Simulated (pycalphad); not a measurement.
Source of the numbers: pycalphad with the COST 507 light-alloy database (1999); pressure 1 atm. These are 1990s assessments: newer ones move some temperatures and phases. Amounts are mole fractions of atoms.

Q: Give the equilibrium state of Al-14.84Si-0.4182C (wt.%) at 1077 °C.

A: liquid, fraction 0.979, with 14.8 Si, <0.01 C wt.%; AL4SIC4, fraction 0.021, with 15.3 Si, 26.1 C wt.%.

Q: Give the equilibrium state of Al-14.84Si-0.4182C (wt.%) at 452 °C.

A: 
```
T = 725.00 K, P = 101325 Pa, N = 1 mol of atoms
G = -25528 J/mol, H = 10740 J/mol, S = 50.03 J/(mol K)  (SER reference)
chemical potentials (J/mol): Al -26188, Si -18450, C -73463
phase             fraction      x(Al)      x(Si)       x(C)
FCC_A1              0.8424     0.9953     0.0047   7.62e-14
DIAMOND_A4          0.1364    5.7e-08     1.0000   1.35e-12
AL4SIC4             0.0211     0.4444     0.1111     0.4444
```

Database names, with the compositions (at.%) that they take in these runs: AL4SIC4: Al 44 C 44 Si 11. FCC_A1 is fcc; DIAMOND_A4 is diamond (Si).
